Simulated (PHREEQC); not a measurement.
PHREEQC input (ion-association model, phreeqc.dat):

```
SOLUTION_MASTER_SPECIES
  Tma  Tma+  0  Tma  74.145  # tetramethylammonium, taken as a free cation
SOLUTION_SPECIES
  Tma+ = Tma+
    -log_k 0
    -gamma 4.0 0
SOLUTION 1
  temp 25
  units mol/kgw
  pH 7 charge
  Na 0.065
  Si 0.0039
  K 0.0078
  Cl 0.00059
  Tma 0.00059
END
```

Output (species under 1e-10 mol/kgw left out):

```
Initial solution 1.

-----------------------------Solution composition------------------------------

	Elements           Molality       Moles

	Cl                5.900e-04   5.900e-04
	K                 7.800e-03   7.800e-03
	Na                6.500e-02   6.500e-02
	Si                3.900e-03   3.900e-03
	Tma               5.900e-04   5.900e-04

----------------------------Description of solution----------------------------

                                       pH  =  12.718      Charge balance
                                       pe  =   4.000
    Specific Conductance (µS/cm,  25°C)  = 14612
                        Density (g/cm³)  =   1.00059
                               Volume (L)  =   1.00278
                        Activity of water  =   0.998
                 Ionic strength (mol/kgw)  =   7.495e-02
                       Mass of water (kg)  =   1.000e+00
                 Total alkalinity (eq/kg)  =   7.280e-02
                       Temperature (°C)  =  25.00
                  Electrical balance (eq)  =  -3.130e-16
 Percent error, 100*(Cat-|An|)/(Cat+|An|)  =  -0.00
                               Iterations  =  10
                                  Total H  = 1.110899e+02
                                  Total O  = 5.558916e+01

----------------------------Distribution of species----------------------------

                                               Log       Log       Log    mole V
   Species          Molality    Activity  Molality  Activity     Gamma  cm³/mol

   OH-             6.734e-02   5.273e-02    -1.172    -1.278    -0.106     -3.80
   H2O             5.551e+01   9.975e-01     1.744    -0.001     0.000     18.07
Cl            5.900e-04
   Cl-             5.900e-04   4.644e-04    -3.229    -3.333    -0.104     18.30
K             7.800e-03
   K+              7.800e-03   6.124e-03    -2.108    -2.213    -0.105      9.21
Na            6.500e-02
   Na+             6.500e-02   5.211e-02    -1.187    -1.283    -0.096     -1.15
Si            3.900e-03
   H3SiO4-         2.339e-03   1.846e-03    -2.631    -2.734    -0.103     28.20
   H2SiO4-2        1.559e-03   6.560e-04    -2.807    -3.183    -0.376     (0)
   H4SiO4          2.356e-06   2.397e-06    -5.628    -5.620     0.007     52.08
Tma           5.900e-04
   Tma+            5.900e-04   4.658e-04    -3.229    -3.332    -0.103     (0)

------------------------------Saturation indices-------------------------------

  Phase               SI** log IAP   log K(298 K,   1 atm)

  Chalcedony       -2.07     -5.62   -3.55  SiO2
  H2(g)           -33.48    -36.59   -3.10  H2
  H2O(g)           -1.50     -0.00    1.50  H2O
  Halite           -6.19     -4.62    1.57  NaCl
  O2(g)           -16.32    -19.21   -2.89  O2
  Quartz           -1.64     -5.62   -3.98  SiO2
  SiO2(a)          -2.91     -5.62   -2.71  SiO2
  Sylvite          -6.45     -5.55    0.90  KCl

**For a gas, SI = log10(fugacity). Fugacity = pressure * phi / 1 atm.
  For ideal gases, phi = 1.
```

This is a speciation only: nothing precipitates in the calculation. Complexes and solids missing from the database can't appear. (CH3)4N+ isn't in the database: it is added as a free cation with an ion size of 4 Å. Rows of some solids may be left out of the saturation table. The pe isn't typed and stays at its default of 4, so the indices of metals, sulfur and redox gases mean little. The printed conductance leaves out ions that have no diffusion coefficient in the database.
